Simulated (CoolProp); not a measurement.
A single-stage vapour-compression cycle with R1234yf: evaporating at 209.15 K (dew point), condensing at 259.15 K (bubble point), superheat 2 K, subcooling 0 K, compressor efficiency 0.8, no pressure losses. Each further row changes one setting.

Model: reference Helmholtz-energy equation of state, Lemmon 2022, in CoolProp.

```
case                              cooling COP  pressure ratio  discharge temperature (K)  refrigerating effect (kJ/kg)  volumetric capacity (kJ/m³)
--------------------------------  -----------  --------------  -------------------------  ----------------------------  ---------------------------
as stated                                2.69            11.6                      281.1                           140                          151
evaporating temperature 214.15 K         3.14      (withheld)                 (withheld)                    (withheld)                   (withheld)
condensing temperature 254.15 K    (withheld)      (withheld)                 (withheld)                           146                          158
subcooling 5 K                           2.81            11.6                      281.1                           146                          158
superheat 12 K                           2.70            11.6                      291.9                           147                          151
compressor efficiency 0.7                2.36            11.6                      289.3                           140                          151
```

### Question
Fill in the missing entries.

### Answer

- evaporating temperature 214.15 K, pressure ratio: 8.54
- evaporating temperature 214.15 K, discharge temperature (K): 277.8
- evaporating temperature 214.15 K, refrigerating effect (kJ/kg): 143
- evaporating temperature 214.15 K, volumetric capacity (kJ/m³): 206
- condensing temperature 254.15 K, cooling COP: 3.08
- condensing temperature 254.15 K, pressure ratio: 9.54
- condensing temperature 254.15 K, discharge temperature (K): 275.2
